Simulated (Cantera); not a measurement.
A closed system holds: 1 mol CH₃Cl, 0.6 mol H₂, at 1.00 bar.

Equilibrium computed with Cantera from the NASA thermochemical tables; the gas is ideal and each condensed phase is pure. Candidate condensed phases: C, C₆H₆, C₇H₈, C₈H₁₈; 91 gas species. The numbers say what is thermodynamically allowed, not how fast it happens. All values below are at 2775 K.

Base state: H₂ 0.557, HCl 0.345, H 0.0559, Cl 0.0239, C₂H₂ (acetylene) 0.0171, C₄H₂ 0.000218, C₂H 0.000207, C₂HCl 0.000181 (mole fractions); condensed: C(graphite).

**Question.** What changes in the equilibrium state with this change: pressure from 1.00 bar to 29.0 Pa?

**Answer.** 
| species | before | after |
|---|---|---|
| H | 0.0559 | 0.714 |
| Cl | 0.0239 | 0.176 |
| C₃ | 2.31e-5 | 0.0507 |
| H₂ | 0.557 | 0.0264 |
| HCl | 0.345 | 0.00941 |
| C | 5.00e-6 | 0.0148 |
| C₂H₂ (acetylene) | 0.0171 | 0.000597 |
| CH₄ | 3.14e-5 | <1e-9 |
| CH₃ | 5.30e-5 | 7.98e-9 |
| C(graphite), mol | 0.902 | 0 |

**Question.** What changes in the equilibrium state with this change: CH₃Cl replaced by CHF₃?

**Answer.** 
| species | before | after |
|---|---|---|
| HF | 0 | 0.822 |
| CF₂ | 0 | 0.0935 |
| F | 0 | 0.0684 |
| H₂ | 0.557 | 1.29e-5 |
| HCl | 0.345 | 0 |
| Cl | 0.0239 | 0 |
| C₂H₂ (acetylene) | 0.0171 | 3.94e-7 |
| H | 0.0559 | 0.000268 |
| CF₄ | 0 | 0.00745 |
| CF | 0 | 0.00476 |
| CF₃ | 0 | 0.00313 |
| C(graphite), mol | 0.902 | 0.709 |
Gases not in the tables: C₂F₆ and larger saturated fluorocarbons.
